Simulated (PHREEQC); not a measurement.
# Alkaline etch or developer (model solution)

Dissolve 0.0071 mol/kgw NH3 and 2.45e-07 mol/kgw H4SiO4 at 25 °C. Closed to the air; pH follows from the charge balance.

Equilibrium calculation in PHREEQC: ion-association model, wateq4f.dat.

Question: Give the saturation index SI = log(IAP/K) of Chalcedony (SiO2), Quartz (SiO2), SiO2(a) (SiO2), before anything precipitates. Which could form?

Answer: Chalcedony -3.85; Quartz -3.42; SiO2(a) -4.69. All of them are undersaturated. (pH 10.54.)
